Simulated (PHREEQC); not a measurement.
PHREEQC input (ion-association model, wateq4f.dat):

```
SOLUTION_MASTER_SPECIES
  Tma  Tma+  0  Tma  74.145  # tetramethylammonium, taken as a free cation
SOLUTION_SPECIES
  Tma+ = Tma+
    -log_k 0
    -gamma 4.0 0
SOLUTION 1
  temp 20
  units mmol/kgw
  pH 7 charge
  Cl 5.5
  Tma 5.5
END
```

Output:

```
Initial solution 1.

-----------------------------Solution composition------------------------------

	Elements           Molality       Moles

	Cl                5.500e-03   5.500e-03
	Tma               5.500e-03   5.500e-03

----------------------------Description of solution----------------------------

                                       pH  =   7.082      Charge balance
                                       pe  =   4.000
                        Activity of water  =   1.000
                 Ionic strength (mol/kgw)  =   5.500e-03
                       Mass of water (kg)  =   1.000e+00
                 Total alkalinity (eq/kg)  =  -2.165e-19
                       Temperature (°C)  =  20.00
                  Electrical balance (eq)  =  -5.731e-14
 Percent error, 100*(Cat-|An|)/(Cat+|An|)  =  -0.00
                               Iterations  =   3
                                  Total H  = 1.110124e+02
                                  Total O  = 5.550622e+01

----------------------------Distribution of species----------------------------

                                               Log       Log       Log    mole V
   Species          Molality    Activity  Molality  Activity     Gamma  cm³/mol

   H+              8.883e-08   8.275e-08    -7.051    -7.082    -0.031      0.00
   OH-             8.883e-08   8.203e-08    -7.051    -7.086    -0.035     (0)
   H2O             5.551e+01   9.998e-01     1.744    -0.000     0.000     18.05
Cl            5.500e-03
   Cl-             5.500e-03   5.080e-03    -2.260    -2.294    -0.034     (0)
H(0)          1.019e-25
   H2              5.093e-26   5.099e-26   -25.293   -25.292     0.001     (0)
O(0)          0.000e+00
   O2              0.000e+00   0.000e+00   -43.437   -43.436     0.001     (0)
Tma           5.500e-03
   Tma+            5.500e-03   5.084e-03    -2.260    -2.294    -0.034     (0)

------------------------------Saturation indices-------------------------------

  Phase               SI** log IAP   log K(293 K,   1 atm)

  H2(g)           -22.16    -25.29   -3.13  H2
  H2O(g)           -1.64     -0.00    1.64  H2O
  O2(g)           -40.58    -43.44   -2.85  O2

**For a gas, SI = log10(fugacity). Fugacity = pressure * phi / 1 atm.
  For ideal gases, phi = 1.
```

This is a speciation only: nothing precipitates in the calculation. (CH3)4N+ isn't in the database: it is added as a free cation with an ion size of 4 Å. Rows of some solids may be left out of the saturation table. The pe isn't typed and stays at its default of 4, so the indices of metals, sulfur and redox gases mean little.
